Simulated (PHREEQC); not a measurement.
PHREEQC input (ion-association model, phreeqc.dat):

```
SOLUTION 1
  temp 25
  units mmol/kgw
  pH 7 charge
  N(5) 2.1
  S(6) 0.17
  Cu(2) 0.17
  C(4) 1 CO2(g) -3.4
END
```

Output (species under 1e-10 mol/kgw left out):

```
Initial solution 1.

-----------------------------Solution composition------------------------------

	Elements           Molality       Moles

	C(4)              1.354e-05   1.354e-05  Equilibrium with CO2(g)
	Cu(2)             1.700e-04   1.700e-04
	N(5)              2.100e-03   2.100e-03
	S(6)              1.700e-04   1.700e-04

----------------------------Description of solution----------------------------

                                       pH  =   2.706      Charge balance
                                       pe  =   4.000
    Specific Conductance (µS/cm,  25°C)  = 881
                        Density (g/cm³)  =   0.99714
                               Volume (L)  =   1.00303
                        Activity of water  =   1.000
                 Ionic strength (mol/kgw)  =   2.721e-03
                       Mass of water (kg)  =   1.000e+00
                 Total alkalinity (eq/kg)  =  -2.100e-03
                       Total CO2 (mol/kg)  =   1.354e-05
                       Temperature (°C)  =  25.00
                  Electrical balance (eq)  =   6.104e-14
 Percent error, 100*(Cat-|An|)/(Cat+|An|)  =   0.00
                               Iterations  =  10
                                  Total H  = 1.110145e+02
                                  Total O  = 5.551322e+01

----------------------------Distribution of species----------------------------

                                               Log       Log       Log    mole V
   Species          Molality    Activity  Molality  Activity     Gamma  cm³/mol

   H+              2.077e-03   1.969e-03    -2.683    -2.706    -0.023      0.00
   H2O             5.551e+01   9.999e-01     1.744    -0.000     0.000     18.07
C(4)          1.354e-05
   CO2             1.354e-05   1.355e-05    -4.868    -4.868     0.000     34.43
   HCO3-           3.236e-09   3.059e-09    -8.490    -8.514    -0.024     24.71
   CuHCO3+         2.169e-10   2.049e-10    -9.664    -9.689    -0.025     (0)
Cu(2)         1.700e-04
   Cu+2            1.669e-04   1.336e-04    -3.778    -3.874    -0.096    -26.54
   CuSO4           3.124e-06   3.126e-06    -5.505    -5.505     0.000     13.09
   CuOH+           7.185e-10   6.785e-10    -9.144    -9.168    -0.025     (0)
   CuHCO3+         2.169e-10   2.049e-10    -9.664    -9.689    -0.025     (0)
N(5)          2.100e-03
   NO3-            2.100e-03   1.981e-03    -2.678    -2.703    -0.025     29.51
S(6)          1.700e-04
   SO4-2           1.436e-04   1.146e-04    -3.843    -3.941    -0.098     14.59
   HSO4-           2.323e-05   2.194e-05    -4.634    -4.659    -0.025     40.30
   CuSO4           3.124e-06   3.126e-06    -5.505    -5.505     0.000     13.09

------------------------------Saturation indices-------------------------------

  Phase               SI** log IAP   log K(298 K,   1 atm)

  CO2(g)           -3.40     -4.87   -1.47  CO2	 Pressure   0.0 atm, phi 1.000
  H2(g)           -13.46    -16.56   -3.10  H2
  H2O(g)           -1.50     -0.00    1.50  H2O
  O2(g)           -56.37    -59.26   -2.89  O2

**For a gas, SI = log10(fugacity). Fugacity = pressure * phi / 1 atm.
  For ideal gases, phi = 1.
```

This is a speciation only: nothing precipitates in the calculation. Complexes and solids missing from the database can't appear. Rows of some solids may be left out of the saturation table. The pe isn't typed and stays at its default of 4, so the indices of metals, sulfur and redox gases mean little.
